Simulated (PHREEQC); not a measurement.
Part of a PHREEQC output (ion-association model, wateq4f.dat) (species under 1e-09 mol/kgw left out):

```
Initial solution 1.

-----------------------------Solution composition------------------------------

	Elements           Molality       Moles

	Cl                6.400e-03   6.400e-03
	F                 6.107e-01   6.107e-01
	K                 7.100e-04   7.100e-04
	N(-3)             1.400e-01   1.400e-01
	Si                7.000e-02   7.000e-02

----------------------------Description of solution----------------------------

                                       pH  =   1.873      Charge balance
                                       pe  =   4.000
                        Activity of water  =   0.993
                 Ionic strength (mol/kgw)  =   2.277e-01
                       Mass of water (kg)  =   1.000e+00
                 Total alkalinity (eq/kg)  =  -4.764e-01
                       Temperature (°C)  =  39.00
                  Electrical balance (eq)  =  -2.209e-10
 Percent error, 100*(Cat-|An|)/(Cat+|An|)  =  -0.00
                               Iterations  =  12
                                  Total H  = 1.117688e+02
                                  Total O  = 5.550622e+01

----------------------------Distribution of species----------------------------

                                               Log       Log       Log    mole V
   Species          Molality    Activity  Molality  Activity     Gamma  cm³/mol

   H+              1.700e-02   1.340e-02    -1.770    -1.873    -0.103      0.00
   H2O             5.551e+01   9.933e-01     1.744    -0.003     0.000     18.15
Cl            6.400e-03
   Cl-             6.400e-03   4.455e-03    -2.194    -2.351    -0.157     (0)
F             6.107e-01
   HF              1.246e-01   1.313e-01    -0.904    -0.882     0.023     (0)
   SiF6-2          7.000e-02   1.937e-02    -1.155    -1.713    -0.558     (0)
   H2F2            2.540e-02   2.677e-02    -1.595    -1.572     0.023     (0)
   F-              7.300e-03   5.041e-03    -2.137    -2.297    -0.161     (0)
   HF2-            4.006e-03   2.766e-03    -2.397    -2.558    -0.161     (0)
K             7.100e-04
   K+              7.100e-04   4.942e-04    -3.149    -3.306    -0.157     (0)
N(-3)         1.400e-01
   NH4+            1.400e-01   1.030e-01    -0.854    -0.987    -0.133     (0)
   NH3             1.124e-08   1.124e-08    -7.949    -7.949     0.000     (0)
Si            7.000e-02
   SiF6-2          7.000e-02   1.937e-02    -1.155    -1.713    -0.558     (0)

------------------------------Saturation indices-------------------------------

  Phase               SI** log IAP   log K(312 K,   1 atm)

  Chalcedony       -6.69    -10.09   -3.40  SiO2
  Cristobalite     -6.68    -10.09   -3.41  SiO2
  H2(g)           -11.75    -14.95   -3.21  H2
  H2O(g)           -1.17     -0.00    1.16  H2O
  NH3(g)           -9.45     -7.95    1.50  NH3
  O2(g)           -55.18    -58.16   -2.98  O2
  Quartz           -6.31    -10.09   -3.78  SiO2
  Silicagel        -7.22    -10.09   -2.87  SiO2
  SiO2(a)          -7.49    -10.09   -2.60  SiO2

**For a gas, SI = log10(fugacity). Fugacity = pressure * phi / 1 atm.
  For ideal gases, phi = 1.
```

Question: What share of the F does its main species hold, and what mean charge does dissolved F carry?

Answer: SiF6-2 holds 69 % of the F; over all its species the charge per F is -0.25.

Precipitation was switched off in this run. Species that the database lacks are ignored. wateq4f.dat counts part of the HF as a dimer, H2F2, which phreeqc.dat doesn't know; its constant is uncertain. At this temperature some constants are extrapolated from 25 °C, and those without enthalpy data are left unchanged. SiF6-2 is the database's only silicon fluoride. Rows of some solids may be left out of the saturation table. The pe isn't typed and stays at its default of 4, so the indices of metals, sulfur and redox gases mean little. Solids whose constants lack an enthalpy keep their 25 °C log K in the table.
